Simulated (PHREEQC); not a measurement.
PHREEQC input (ion-association model, phreeqc.dat):

```
SOLUTION 1
  temp 60
  units mmol/kgw
  pH 7 charge
END
USE solution 1
INCREMENTAL_REACTIONS true
KINETICS 1
  Quartz
    -formula SiO2
    -m0 2.4
    -parms 11 1
  -steps 400000 234000 366000 590000 930000 1.48e+06 2.34e+06 3.66e+06 5.9e+06 9.3e+06 1.48e+07 2.34e+07 3.66e+07 5.9e+07 9.3e+07 1.48e+08
  -cvode true
EQUILIBRIUM_PHASES 1
  CO2(g) -3.4 10
  O2(g) -0.68 10
SELECTED_OUTPUT 1
  -reset false
  -pH true
  -pe true
  -ionic_strength true
  -water true
  -kinetic_reactants Quartz
  -totals C Si C(-4) C(4)
  -molalities H+ H4SiO4 CO3-2 OH- O2 HCO3- CO2 (CO2)2 H3SiO4- H2SiO4-2
  -saturation_indices Quartz SiO2(a)
PRINT
  -reset false
END
```

Selected output (columns that matter, 16 of 16 rows; time (s) added in front):

```
time (s)	pH	mu	C	Si	m_H+	m_H4SiO4	m_OH-	m_HCO3-	si_Quartz	si_SiO2(a)	k_Quartz	dk_Quartz
400000	5.7307	1.8623e-06	8.355e-06	9.5686e-06	1.8622e-06	9.5665e-06	5.2021e-08	1.808e-06	-1.5001	-2.565	2.4	-9.5686e-06
634000	5.7306	1.8628e-06	8.3545e-06	1.5025e-05	1.8628e-06	1.5022e-05	5.2005e-08	1.8074e-06	-1.3041	-2.3691	2.4	-5.4561e-06
1e+06	5.7304	1.8637e-06	8.3536e-06	2.3356e-05	1.8636e-06	2.3351e-05	5.1981e-08	1.8066e-06	-1.1125	-2.1775	2.4	-8.3316e-06
1.59e+06	5.7301	1.8651e-06	8.3523e-06	3.6283e-05	1.865e-06	3.6275e-05	5.1943e-08	1.8052e-06	-0.9212	-1.9862	2.4	-1.2927e-05
2.52e+06	5.7296	1.8671e-06	8.3503e-06	5.5457e-05	1.867e-06	5.5445e-05	5.1886e-08	1.8033e-06	-0.737	-1.8019	2.3999	-1.9173e-05
4e+06	5.7289	1.87e-06	8.3475e-06	8.3166e-05	1.87e-06	8.3149e-05	5.1805e-08	1.8005e-06	-0.561	-1.6259	2.3999	-2.771e-05
6.34e+06	5.728	1.874e-06	8.3437e-06	0.00012078	1.874e-06	0.00012076	5.1695e-08	1.7967e-06	-0.3989	-1.4639	2.3999	-3.7614e-05
1e+07	5.7269	1.8789e-06	8.339e-06	0.00016711	1.8788e-06	0.00016708	5.1561e-08	1.792e-06	-0.2579	-1.3229	2.3998	-4.6332e-05
1.59e+07	5.7256	1.8843e-06	8.3339e-06	0.00021827	1.8842e-06	0.00021823	5.1414e-08	1.7869e-06	-0.1419	-1.2069	2.3998	-5.116e-05
2.52e+07	5.7245	1.8889e-06	8.3295e-06	0.00026268	1.8889e-06	0.00026263	5.1288e-08	1.7825e-06	-0.0615	-1.1264	2.3997	-4.4406e-05
4e+07	5.7239	1.8918e-06	8.3268e-06	0.00029047	1.8918e-06	0.00029041	5.1209e-08	1.7798e-06	-0.0178	-1.0828	2.3997	-2.7791e-05
6.34e+07	5.7236	1.8929e-06	8.3258e-06	0.00030077	1.8928e-06	0.00030071	5.118e-08	1.7787e-06	-0.0027	-1.0676	2.3997	-1.0297e-05
1e+08	5.7236	1.8931e-06	8.3256e-06	0.00030255	1.893e-06	0.00030248	5.1175e-08	1.7786e-06	-0.0001	-1.0651	2.3997	-1.7752e-06
1.59e+08	5.7236	1.8931e-06	8.3256e-06	0.00030264	1.893e-06	0.00030258	5.1175e-08	1.7786e-06	0	-1.0649	2.3997	-9.4635e-08
2.52e+08	5.7236	1.8931e-06	8.3256e-06	0.00030264	1.893e-06	0.00030257	5.1175e-08	1.7786e-06	-0	-1.065	2.3997	3.9551e-09
4e+08	5.7236	1.8931e-06	8.3256e-06	0.00030264	1.893e-06	0.00030257	5.1175e-08	1.7786e-06	-0	-1.065	2.3997	-5.3456e-10
```

Away from 25 °C the constants follow the database's enthalpies or fits; those with neither stay at their 25 °C values.
